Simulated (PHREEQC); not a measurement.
Part of a PHREEQC output (ion-association model, phreeqc.dat) (species under 1e-09 mol/kgw left out):

```
Initial solution 1.

-----------------------------Solution composition------------------------------

	Elements           Molality       Moles

	C(4)              1.328e-05   1.328e-05  Equilibrium with CO2(g)
	Cl                7.150e-02   7.150e-02
	Cu(2)             6.000e-03   6.000e-03
	K                 6.900e-02   6.900e-02
	S(6)              6.000e-03   6.000e-03

----------------------------Description of solution----------------------------

                                       pH  =   2.750      Charge balance
                                       pe  =   4.000
    Specific Conductance (µS/cm,  25°C)  = 10293
                        Density (g/cm³)  =   1.00130
                               Volume (L)  =   1.00489
                        Activity of water  =   0.997
                 Ionic strength (mol/kgw)  =   8.981e-02
                       Mass of water (kg)  =   1.000e+00
                 Total alkalinity (eq/kg)  =  -2.500e-03
                       Total CO2 (mol/kg)  =   1.328e-05
                       Temperature (°C)  =  25.00
                  Electrical balance (eq)  =   9.533e-11
 Percent error, 100*(Cat-|An|)/(Cat+|An|)  =   0.00
                               Iterations  =  17
                                  Total H  = 1.110149e+02
                                  Total O  = 5.553024e+01

----------------------------Distribution of species----------------------------

                                               Log       Log       Log    mole V
   Species          Molality    Activity  Molality  Activity     Gamma  cm³/mol

   H+              2.142e-03   1.778e-03    -2.669    -2.750    -0.081      0.00
   H2O             5.551e+01   9.974e-01     1.744    -0.001     0.000     18.07
C(4)          1.328e-05
   CO2             1.327e-05   1.355e-05    -4.877    -4.868     0.009     34.43
   CuHCO3+         4.386e-09   3.453e-09    -8.358    -8.462    -0.104     (0)
   HCO3-           4.254e-09   3.381e-09    -8.371    -8.471    -0.100     25.14
Cl            7.150e-02
   Cl-             7.109e-02   5.505e-02    -1.148    -1.259    -0.111     18.32
   CuCl+           3.887e-04   3.020e-04    -3.410    -3.520    -0.110      0.93
   CuCl2           8.745e-06   8.928e-06    -5.058    -5.049     0.009     31.02
   CuCl3-          2.245e-09   1.744e-09    -8.649    -8.759    -0.110     (0)
Cu(2)         6.000e-03
   Cu+2            4.938e-03   2.038e-03    -2.306    -2.691    -0.384    -25.98
   CuSO4           6.641e-04   6.779e-04    -3.178    -3.169     0.009     13.09
   CuCl+           3.887e-04   3.020e-04    -3.410    -3.520    -0.110      0.93
   CuCl2           8.745e-06   8.928e-06    -5.058    -5.049     0.009     31.02
   CuOH+           1.472e-08   1.144e-08    -7.832    -7.942    -0.110     (0)
   CuHCO3+         4.386e-09   3.453e-09    -8.358    -8.462    -0.104     (0)
   CuCl3-          2.245e-09   1.744e-09    -8.649    -8.759    -0.110     (0)
K             6.900e-02
   K+              6.824e-02   5.269e-02    -1.166    -1.278    -0.112      9.23
   KSO4-           7.589e-04   6.031e-04    -3.120    -3.220    -0.100     34.36
S(6)          6.000e-03
   SO4-2           4.219e-03   1.629e-03    -2.375    -2.788    -0.413     15.52
   KSO4-           7.589e-04   6.031e-04    -3.120    -3.220    -0.100     34.36
   CuSO4           6.641e-04   6.779e-04    -3.178    -3.169     0.009     13.09
   HSO4-           3.576e-04   2.816e-04    -3.447    -3.550    -0.104     40.52

------------------------------Saturation indices-------------------------------

  Phase               SI** log IAP   log K(298 K,   1 atm)

  CO2(g)           -3.40     -4.87   -1.47  CO2	 Pressure   0.0 atm, phi 1.000
  H2(g)           -13.55    -16.65   -3.10  H2
  H2O(g)           -1.50     -0.00    1.50  H2O
  O2(g)           -56.19    -59.08   -2.89  O2
  Sylvite          -3.44     -2.54    0.90  KCl

**For a gas, SI = log10(fugacity). Fugacity = pressure * phi / 1 atm.
  For ideal gases, phi = 1.
```

Q: What share of the S does its main species hold, and what mean charge does dissolved S carry?

A: SO4-2 holds 70 % of the S; over all its species the charge per S is -1.59.

Precipitation was switched off in this run. Rows of some solids may be left out of the saturation table. The pe isn't typed and stays at its default of 4, so the indices of metals, sulfur and redox gases mean little.
